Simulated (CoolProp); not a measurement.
Properties of CF3OCH3 (HFE-143m) along the isobar 7.2 MPa.

The numbers come from the reference Helmholtz-energy equation of state, Akasaka 2012 in CoolProp.

| T (K) | phase | density (kg/m³) | cp (kJ/(kg K)) | cv (kJ/(kg K)) | speed of sound (m/s) | Joule-Thomson coefficient (K/MPa) |
|---|---|---|---|---|---|---|
| 271.1 | liquid | 1200 | 1.360 | 0.9521 | 668.1 | -0.2481 |
| 281 | liquid | 1174 | 1.379 | 0.9634 | 630.8 | -0.2170 |
| 291 | liquid | 1146 | 1.401 | 0.9751 | ___ | -0.1799 |
| 300.9 | liquid | 1118 | 1.424 | 0.9871 | 556.2 | -0.1361 |
| 310.8 | liquid | 1089 | 1.451 | ___ | 519.3 | -0.08298 |
| 320.7 | liquid | 1058 | 1.480 | 1.012 | 482.4 | -0.01775 |
| 330.7 | liquid | 1025 | 1.515 | 1.025 | 445.1 | 0.06473 |
| 340.6 | liquid | 989.7 | 1.556 | 1.037 | 408.2 | 0.1690 |
| 350.5 | liquid | 951.9 | 1.604 | 1.051 | 371.2 | 0.3050 |
| 360.4 | liquid | 910.6 | 1.664 | 1.065 | ___ | 0.4876 |
| 370.4 | liquid | 864.0 | 1.742 | 1.079 | 297.0 | 0.7443 |
| 380.3 | supercritical | 811.5 | 1.846 | 1.094 | 260.3 | 1.114 |
| 390.2 | supercritical | ___ | 1.995 | 1.109 | 224.0 | 1.683 |
| 400.1 | supercritical | 676.2 | 2.205 | ___ | 189.1 | 2.592 |
| 410.1 | supercritical | 587.2 | 2.411 | 1.140 | 160.5 | 3.915 |
| 420 | supercritical | 497.3 | 2.385 | 1.150 | 146.0 | 5.149 |

Complete the blanks.


- 291, speed of sound (m/s): 593.2
- 310.8, cv (kJ/(kg K)): 0.9993
- 360.4, speed of sound (m/s): 334.3
- 390.2, density (kg/m³): 750.2
- 400.1, cv (kJ/(kg K)): 1.125
